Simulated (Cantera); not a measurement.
Input: 1 mol c-C₄F₈, 1 mol H₂, 0.12 mol CH₄, equilibrated at 2827 °C and 1330 Pa.

Cantera equilibrium calculation (NASA polynomials, part measured and part estimated; ideal gas, pure solids and liquids). Candidate condensed phases: C, C₆H₆, C₇H₈, C₈H₁₈; 95 gas species. The feed counts by its element totals alone. The numbers say what is thermodynamically allowed, not how fast it happens.

Base state: F 0.541, HF 0.272, CF 0.0764, C₃ 0.0656, CF₂ 0.0146, H 0.0126, C 0.00954, C₂ 0.00679 (mole fractions); condensed: C(graphite).

Problem. What changes in the equilibrium state with this change: H₂ from 1 to 2.6 mol?

Solution. 
| species | before | after |
|---|---|---|
| HF | 0.272 | 0.558 |
| F | 0.541 | 0.263 |
| C₃ | 0.0656 | 0.0656 |
| H | 0.0126 | 0.0531 |
| CF₂ | 0.0146 | 0.00345 |
| CF | 0.0764 | 0.0371 |
| H₂ | 4.66e-5 | 0.000833 |
| C₂H₂ (acetylene) | 3.84e-6 | 6.86e-5 |
| C₂F₂ | 1.08e-5 | 2.55e-6 |
| CH | 2.88e-6 | 1.22e-5 |
| C(graphite), mol | 1.33 | 1.61 |

Problem. What changes in the equilibrium state with this change: CH₄ from 0.12 to 0.009 mol?

Solution. 
| species | before | after |
|---|---|---|
| F | 0.541 | 0.582 |
| HF | 0.272 | 0.225 |
| CF | 0.0764 | 0.0823 |
| H | 0.0126 | 0.00967 |
| CF₂ | 0.0146 | 0.0169 |
| C₃ | 0.0656 | 0.0656 |
| H₂ | 4.66e-5 | 2.76e-5 |
| C₂H | 0.000204 | 0.000157 |
| CF₃ | 9.84e-6 | 1.23e-5 |
| C₂HF | 1.91e-5 | 1.58e-5 |
| C(graphite), mol | 1.33 | 1.16 |
